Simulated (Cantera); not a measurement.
Predominance diagram of Fe at 1300 K against the partial pressures of O2 and S2 (log10, bar). Source: NASA polynomial tables (part measured, part estimated), evaluated in Cantera. Candidates: Fe(γ), FeO(s), FeS(s), Fe2O3(s), Fe3O4(s). Only these pure phases compete in this equilibrium. FeO, FeS: taken at fixed stoichiometry.

```
log p(S2) \ log p(O2)
        columns: -29, -27.7, -26.5, -25.2, -24, -22.7, -21.4, -20.2, -18.9, -17.7, -16.4, -15.1, -13.9, -12.6, -11.3, -10.1, -8.8, -7.6, -6.3, -5, -3.8, -2.5, -1.3, 0
      0  A A A A A A A A A A A A A A A A B B B B B B B B
   -1.7  A A A A A A A A A A A A A A A C B B B B B B B B
   -3.3  A A A A A A A A A A A A A A D C C B B B B B B B
     -5  A A A A A A A A A A A A A D D C C C B B B B B B
   -6.7  E E E E E E E E E E E E D D D C C C B B B B B B
   -8.3  E E E E E E E E E E E E D D D C C C C B B B B B
    -10  E E E E E E E E E E E E D D D C C C C C B B B B
  -11.7  E E E E E E E E E E E E D D D C C C C C B B B B
  -13.3  E E E E E E E E E E E E D D D C C C C C F B B B
    -15  E E E E E E E E E E E E D D D C C C C C F F B B
```

A: FeS(s); B: out of reach (another gas would pass 10 bar, or a non-metal would condense); C: Fe3O4(s); D: FeO(s); E: Fe(γ); F: Fe2O3(s).
